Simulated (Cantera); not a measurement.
**Premixed flame**

A freely propagating, adiabatic, planar premixed flame of 7.75 % C2H4, 23.3 % O2, 69.0 % N2, equivalence ratio 1.0, unburnt at 550 K and 360000 Pa; mixture-averaged transport, grid criteria slope 0.08 and curve 0.16, no radiation.

Cantera simulation using GRI-Mech 3.0 (53 species, 325 reactions); the numbers are that mechanism's predictions, not measurements. GRI-Mech 3.0 was tuned for natural gas; its chemistry of ethylene as a main component is partial and can be far from experiment. Burning velocities carry a grid error of a few per cent, more on coarse grids.

```
z (mm)   T (K)  u (m/s)   x C2H4    x O2     x CH2    x NO2      x CO    x N2O
-------  -----  -------  -------  ------  --------  -------  --------  -------
-0.176     550     2.46   0.0775   0.233     <1e-8    <1e-8   3.34e-7    <1e-8
-0.117     550     2.46   0.0774   0.232     <1e-8    <1e-8   9.23e-6    <1e-8
-0.0880    551     2.47   0.0773   0.232     <1e-8    <1e-8   5.68e-5    <1e-8
-0.0587    564     2.54   0.0768   0.230     <1e-8  1.01e-8  0.000616    <1e-8
-0.0293    812     3.71   0.0674   0.208   5.02e-7  1.29e-7    0.0131    <1e-8
-0.0147   1284     5.99   0.0429   0.164   1.99e-5  8.30e-8    0.0431  2.82e-8
0         1765     8.42   0.0137   0.111   9.88e-5  2.65e-8    0.0807  9.40e-8
0.0147    2049     9.88  0.00171  0.0734  0.000116  1.07e-8    0.0993  1.97e-7
0.0293    2160     10.4  9.15e-5  0.0541   2.88e-5  1.22e-8    0.0964  3.04e-7
0.0587    2241     10.7  1.03e-7  0.0403   2.77e-7  1.86e-8    0.0795  4.09e-7
0.117     2338     11.1    <1e-8  0.0332     <1e-8  2.70e-8    0.0647  4.29e-7
0.235     2451     11.5    <1e-8  0.0287     <1e-8  4.67e-8    0.0566  4.68e-7
0.470     2562     11.9    <1e-8  0.0247     <1e-8  9.13e-8    0.0502  5.51e-7
```
x: mole fraction of selected species; z is measured from the peak of heat release.

```yaml
laminar_burning_velocity: 246 cm/s
thermal_thickness: 0.0587 mm
peak x(CH2): 0.000133
peak x(CO): 0.100
grid_points: 173
```
